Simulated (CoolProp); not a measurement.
1000 sccm (0 °C, 1 atm) of nitrogen bubbles through liquid acetone at 275.1 K and leaves saturated at a total pressure of 0.0448 MPa (ideal gas phase). Each further row changes one setting.

Computed with CoolProp (reference Helmholtz-energy equation of state, Lemmon 2006). It is a short technical equation, of lower accuracy than the large ones.

```tsv
case	vapour pressure (kPa)	mole fraction of vapour	delivery (mg/min)	delivery (sccm)	change of delivery for a bath 1 K warmer (%)
as stated	10.3	[?]	774	299	7.0
bath temperature 280.1 K	13.3	0.297	[?]	422	[?]
total pressure 0.0896 MPa	10.3	0.115	[?]	[?]	[?]
```

Question: Some entries are withheld; supply them.

Answer: 
- as stated, mole fraction of vapour: 0.230
- bath temperature 280.1 K, delivery (mg/min): 1090
- bath temperature 280.1 K, change of delivery for a bath 1 K warmer (%): 7.4
- total pressure 0.0896 MPa, delivery (mg/min): 337
- total pressure 0.0896 MPa, delivery (sccm): 130
- total pressure 0.0896 MPa, change of delivery for a bath 1 K warmer (%): 6.1
